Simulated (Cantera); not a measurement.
A perfectly stirred reactor is fed with CH₄ : C₂H₆ : O₂ : N₂ : H₂O = 1 : 0.032 : 1.62 : 7.96 : 0.25 (molar parts), at 1.01 bar; it is adiabatic with a 475 K inlet, and is followed from long to short residence time, starting on the burning branch (τ in s: 0.37, 0.17, 0.075, 0.034, 0.015, 0.0068, 0.003, 0.0014, 0.00061, 0.00027, 0.00012, 5.5e-05).

Cantera simulation using GRI-Mech 3.0 (53 species, 325 reactions); the numbers are that mechanism's predictions, not measurements.

x: mole fraction; the columns are a selection and need not sum to one.

| τ (s) | T (K) | x CH₄ | x C₂H₆ | x O₂ | x H₂O₂ | x CH₂CO |
|---|---|---|---|---|---|---|
| 0.37 | 1906 | 0.000170 | 5.94e-8 | 8.46e-5 | (withheld) | 2.86e-7 |
| 0.17 | 1904 | 0.000235 | 1.31e-7 | 0.000151 | (withheld) | 5.63e-7 |
| 0.075 | 1902 | 0.000297 | 2.73e-7 | 0.000264 | (withheld) | 9.93e-7 |
| 0.034 | 1898 | 0.000342 | 5.06e-7 | 0.000435 | (withheld) | 1.47e-6 |
| 0.015 | 1892 | 0.000391 | 9.03e-7 | 0.000716 | (withheld) | 1.99e-6 |
| 0.0068 | 1883 | 0.000479 | 1.61e-6 | 0.00119 | (withheld) | 2.71e-6 |
| 0.0030 | 1868 | 0.000678 | 3.23e-6 | 0.00212 | (withheld) | 4.19e-6 |
| 0.0014 | 1843 | 0.00110 | 7.31e-6 | 0.00399 | (withheld) | 7.72e-6 |
| 0.00061 | 475 | 0.0921 | 0.00295 | 0.149 | <1e-12 | <1e-12 |
| 0.00027 | 475 | 0.0921 | 0.00295 | 0.149 | <1e-12 | <1e-12 |
| 0.00012 | 475 | 0.0921 | 0.00295 | 0.149 | <1e-12 | <1e-12 |
| 5.5e-5 | 475 | 0.0921 | 0.00295 | 0.149 | <1e-12 | <1e-12 |

Task: Fill in the missing entries.

Result: 
- 0.37, x H₂O₂: 1.49e-9
- 0.17, x H₂O₂: 2.58e-9
- 0.075, x H₂O₂: 4.71e-9
- 0.034, x H₂O₂: 8.38e-9
- 0.015, x H₂O₂: 1.49e-8
- 0.0068, x H₂O₂: 2.53e-8
- 0.0030, x H₂O₂: 4.39e-8
- 0.0014, x H₂O₂: 7.82e-8
